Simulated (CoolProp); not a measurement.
A single-stage vapour-compression cycle with R1234yf: evaporating at 298.15 K (dew point), condensing at 358.15 K (bubble point), superheat 0 K, subcooling 8 K, compressor efficiency 0.85, no pressure losses. Each further row changes one setting.

The numbers come from the reference Helmholtz-energy equation of state, Lemmon 2022 in CoolProp.

```csv
case,cooling COP,pressure ratio,discharge temperature (K),refrigerating effect (kJ/kg),volumetric capacity (kJ/m³)
as stated,2.40,4.08,361.6,65.5,2480
evaporating temperature 303.15 K,2.80,3.56,361.6,68.4,2990
condensing temperature 353.15 K,2.89,3.69,355.7,74.1,2810
subcooling 13 K,2.74,4.08,361.6,74.6,2830
superheat 10 K,2.56,4.08,368.3,75.9,2710
compressor efficiency 0.75,2.12,4.08,363.3,65.5,2480
```
